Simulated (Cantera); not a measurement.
A freely propagating, adiabatic, planar premixed flame of C₂H₆ : O₂ : N₂ = 1 : 2.92 : 9.04 (molar parts), equivalence ratio 1.2, unburnt at 400 K and 9.87 atm; mixture-averaged transport, grid criteria slope 0.08 and curve 0.16, no radiation.

Computed with Cantera and GRI-Mech 3.0 (53 species, 325 reactions). Burning velocities carry a grid error of a few per cent, more on coarse grids.

What does this change do: O2 2.92 to 2.3 parts?


```tsv
quantity	before	after
laminar burning velocity	51.3 cm/s	15.4 cm/s
thermal thickness	0.0426 mm	0.114 mm
peak x(CH₂)	8.72e-5	1.04e-5
peak x(CH₃)	0.00244	0.000810
peak x(CH₄)	0.00474	0.00753
```

What does this change do: inlet temperature 400 to 648 K?


| quantity | before | after |
|---|---|---|
| laminar burning velocity | 51.3 cm/s | 126 cm/s |
| thermal thickness | 0.0426 mm | 0.0333 mm |
| peak x(CH₂) | 8.72e-5 | 0.000134 |
| peak x(CH₃) | 0.00244 | 0.00353 |
| peak x(CH₄) | 0.00474 | 0.00527 |
